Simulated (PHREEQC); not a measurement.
**Hard or scaling water: an equilibrium model**

Dissolve 9.3e-05 mol/kgw CaSO4, 3.9e-05 mol/kgw Na2CO3 and 1.6e-07 mol/kgw H4SiO4 at 53 °C. Closed to the air; pH follows from the charge balance.

Equilibrium calculation in PHREEQC: ion-association model, phreeqc.dat.

Q: Give the saturation index SI = log(IAP/K) of Quartz (SiO2), SiO2(a) (SiO2), Chalcedony (SiO2), before anything precipitates. Which could form?

A: Quartz -3.27; SiO2(a) -4.37; Chalcedony -3.62. All of them are undersaturated. (pH 8.74.)

Constants without temperature data keep their 25 °C values here.

A positive SI says that a solid can form, not how fast.
